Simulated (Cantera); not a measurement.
A perfectly stirred reactor is fed with 3.32 % C2H4, 20.3 % O2, 76.4 % N2, equivalence ratio 0.49, at 5.33 atm; it is adiabatic with a 748 K inlet, and is followed from long to short residence time, starting on the burning branch (τ in s: 0.21, 0.07, 0.024, 0.0082, 0.0028, 0.00096, 0.00033, 0.00011, 3.8e-05, 1.3e-05).

Model: GRI-Mech 3.0 (53 species, 325 reactions), integrated in Cantera. GRI-Mech 3.0 was tuned for natural gas; its chemistry of ethylene as a main component is partial and can be far from experiment.

Problem. Predict: blow-out, bracketed by the residence times tried; x(C2H4) at τ = 0.210 s; x(O2) at τ = 0.210 s; x(O) at τ = 0.210 s; x(N2O) at τ = 0.210 s; x(CH2) at τ = 0.210 s; x(C2H4) at τ = 0.960 ms; x(O2) at τ = 0.960 ms; x(O) at τ = 0.960 ms; x(N2O) at τ = 0.960 ms; x(CH2) at τ = 0.960 ms.

Solution. 
| Property | Result |
|---|---|
| blow-out, bracketed by the residence times tried | burning at 38.0 µs, out at 13.0 µs |
| x(C2H4) at τ = 0.210 s | 6.98e-7 |
| x(O2) at τ = 0.210 s | 0.103 |
| x(O) at τ = 0.210 s | 6.81e-5 |
| x(N2O) at τ = 0.210 s | 6.46e-7 |
| x(CH2) at τ = 0.210 s | 1.22e-9 |
| x(C2H4) at τ = 0.960 ms | 3.55e-5 |
| x(O2) at τ = 0.960 ms | 0.104 |
| x(O) at τ = 0.960 ms | 0.000691 |
| x(N2O) at τ = 0.960 ms | 2.83e-6 |
| x(CH2) at τ = 0.960 ms | 1.96e-7 |
